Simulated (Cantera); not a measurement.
Input: 1 mol SiO₂, 4.6 mol CH₄, 0.47 mol H₂.

Equilibrium computed with Cantera from the NASA thermochemical tables; the gas is ideal and each condensed phase is pure. Candidate condensed phases: C, C₆H₆, C₇H₈, C₈H₁₈, H₂O, Si, SiC, SiO₂; 123 gas species. Mutual solubility and eutectic melting of coexisting phases are not modelled. The tables hold silica as quartz up to 1696 K and as liquid above; real silica turns to tridymite and cristobalite and melts near 1996 K. Rates play no part.

Question: What condenses at these points (T in K, P in Pa): (1725, 1000000); (1825, 3200); (1875, 3200); (1775, 3200)?

Answer: 
```tsv
T (K)	P in Pa	condensed phases	Si condensed (%)
1725	1000000	C + SiC + SiO₂	99.8
1825	3200	C + SiC	98.8
1875	3200	C + SiC	98.6
1775	3200	C + SiC	99.0
```
